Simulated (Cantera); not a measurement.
A Cantera script and its output.

```python
import numpy as np
import cantera as ct

gas = ct.Solution("gri30.yaml")
gas.TPX = 1375, 2500000, {'CH4': 1, 'C2H6': 0.28, 'O2': 3.27, 'N2': 12.3, 'H2O': 1.4}
reactor = ct.IdealGasConstPressureReactor(gas, energy="on", clone=False)
net = ct.ReactorNet([reactor])
net.rtol, net.atol = 1e-08, 1e-16
show = ['CH4', 'C2H6', 'O2', 'CH2CO', 'NO', 'H2O2', 'O']
times = np.geomspace(4e-06, 0.4, 15)

steps = ct.SolutionArray(gas, extra=["t"])
rows = []
print(f"{'t/s':>10s}{'T/K':>9s}{'P/Pa':>11s}" + "".join(f"{s:>11s}" for s in show))
for t in times:
    while net.time < t:
        t_next = net.step()
        steps.append(gas.state, t=t_next)
    rows.append([np.interp(t, steps.t, y) for y in (steps.T, steps.P, *steps(*show).X.T)])
    print(f"{t:10.3e}{rows[-1][0]:9.1f}{rows[-1][1]:11.4g}" + "".join(f"{x:11.3e}" for x in rows[-1][2:]))
rate = np.gradient(steps.T, steps.t)
print("integrator steps:", len(steps.t))
if steps.T.max() > steps.T[0] + 200:
    print(f"time of steepest temperature rise: {steps.t[rate.argmax()]:.4e} s")
gas.TPX = 1375, 2500000, {'CH4': 1, 'C2H6': 0.28, 'O2': 3.27, 'N2': 12.3, 'H2O': 1.4}
gas.equilibrate("HP")
print(f"equilibrium (HP): T = {gas.T:.1f} K  " + "  ".join(f"{s} {gas[s].X[0]:.3e}" for s in show))
```

It prints:

```
       t/s      T/K       P/Pa        CH4       C2H6         O2      CH2CO         NO       H2O2          O
 4.000e-06   1374.9    2.5e+06  5.479e-02  1.532e-02  1.792e-01  4.169e-10  6.441e-16  3.333e-07  8.675e-09
 9.103e-06   1375.0    2.5e+06  5.478e-02  1.527e-02  1.791e-01  1.412e-08  5.809e-15  2.734e-06  2.536e-08
 2.072e-05   1377.2    2.5e+06  5.443e-02  1.483e-02  1.785e-01  1.150e-06  1.747e-13  2.624e-05  1.341e-07
 4.715e-05   1490.0    2.5e+06  4.314e-02  6.187e-03  1.598e-01  6.285e-04  1.256e-10  1.951e-04  5.315e-06
 1.073e-04   2762.2    2.5e+06  7.389e-15  4.847e-28  2.080e-02  8.231e-17  1.499e-03  1.827e-06  1.355e-03
 2.442e-04   2756.7    2.5e+06  7.813e-15  5.324e-28  1.950e-02  8.506e-17  4.487e-03  1.753e-06  1.283e-03
 5.558e-04   2750.6    2.5e+06  8.327e-15  5.923e-28  1.810e-02  8.821e-17  7.723e-03  1.671e-06  1.206e-03
 1.265e-03   2748.2    2.5e+06  8.542e-15  6.182e-28  1.756e-02  8.949e-17  8.966e-03  1.640e-06  1.176e-03
 2.879e-03   2748.0    2.5e+06  8.555e-15  6.197e-28  1.753e-02  8.957e-17  9.035e-03  1.638e-06  1.175e-03
 6.552e-03   2748.0    2.5e+06  8.555e-15  6.197e-28  1.753e-02  8.957e-17  9.035e-03  1.638e-06  1.175e-03
 1.491e-02   2748.0    2.5e+06  8.555e-15  6.197e-28  1.753e-02  8.957e-17  9.035e-03  1.638e-06  1.175e-03
 3.393e-02   2748.0    2.5e+06  8.555e-15  6.197e-28  1.753e-02  8.957e-17  9.035e-03  1.638e-06  1.175e-03
 7.723e-02   2748.0    2.5e+06  8.555e-15  6.197e-28  1.753e-02  8.957e-17  9.035e-03  1.638e-06  1.175e-03
 1.758e-01   2748.0    2.5e+06  8.555e-15  6.197e-28  1.753e-02  8.957e-17  9.035e-03  1.638e-06  1.175e-03
 4.000e-01   2748.0    2.5e+06  8.555e-15  6.197e-28  1.753e-02  8.957e-17  9.035e-03  1.638e-06  1.175e-03
integrator steps: 1747
time of steepest temperature rise: 5.4427e-05 s
equilibrium (HP): T = 2748.0 K  CH4 1.074e-14  C2H6 8.690e-28  O2 1.753e-02  CH2CO 1.026e-16  NO 9.035e-03  H2O2 1.638e-06  O 1.175e-03
```

Cantera simulation using GRI-Mech 3.0 (53 species, 325 reactions); the numbers are that mechanism's predictions, not measurements. The pressure lies above the range GRI-Mech 3.0 was tuned for (to about 10 atm).
